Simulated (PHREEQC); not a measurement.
PHREEQC input (ion-association model, wateq4f.dat):

```
SOLUTION 1
  temp 20
  units mol/kgw
  pH 7 charge
  C(4) 0.27
  Cs 0.54
END
```

Output (species under 1e-12 mol/kgw left out):

```
Initial solution 1.

-----------------------------Solution composition------------------------------

	Elements           Molality       Moles

	C(4)              2.700e-01   2.700e-01
	Cs                5.400e-01   5.400e-01

----------------------------Description of solution----------------------------

                                       pH  =  11.612      Charge balance
                                       pe  =   4.000
                        Activity of water  =   0.986
                 Ionic strength (mol/kgw)  =   8.054e-01
                       Mass of water (kg)  =   1.000e+00
                 Total alkalinity (eq/kg)  =   5.400e-01
                       Total CO2 (mol/kg)  =   2.700e-01
                       Temperature (°C)  =  20.00
                  Electrical balance (eq)  =  -1.746e-11
 Percent error, 100*(Cat-|An|)/(Cat+|An|)  =  -0.00
                               Iterations  =   9
                                  Total H  = 1.110216e+02
                                  Total O  = 5.632080e+01

----------------------------Distribution of species----------------------------

                                               Log       Log       Log    mole V
   Species          Molality    Activity  Molality  Activity     Gamma  cm³/mol

   OH-             4.586e-03   2.740e-03    -2.339    -2.562    -0.224     (0)
   H+              3.255e-12   2.444e-12   -11.488   -11.612    -0.124      0.00
   H2O             5.551e+01   9.862e-01     1.744    -0.006     0.000     18.05
C(4)          2.700e-01
   CO3-2           2.654e-01   5.277e-02    -0.576    -1.278    -0.702     (0)
   HCO3-           4.586e-03   3.062e-03    -2.339    -2.514    -0.175     (0)
   CO2             1.519e-08   1.828e-08    -7.819    -7.738     0.081     (0)
Cs            5.400e-01
   Cs+             5.400e-01   4.125e-01    -0.268    -0.385    -0.117     (0)

------------------------------Saturation indices-------------------------------

  Phase               SI** log IAP   log K(293 K,   1 atm)

  CO2(g)           -6.33     -7.74   -1.41  CO2
  H2(g)           -31.22    -34.35   -3.13  H2
  H2O(g)           -1.65     -0.01    1.64  H2O
  O2(g)           -22.48    -25.33   -2.85  O2

**For a gas, SI = log10(fugacity). Fugacity = pressure * phi / 1 atm.
  For ideal gases, phi = 1.
```

This is a speciation only: nothing precipitates in the calculation. The ionic strength is past about 0.7 mol/kgw, beyond the range of this activity model, so the values are rough. Complexes and solids missing from the database can't appear. Rows of some solids may be left out of the saturation table. The pe isn't typed and stays at its default of 4, so the indices of metals, sulfur and redox gases mean little.
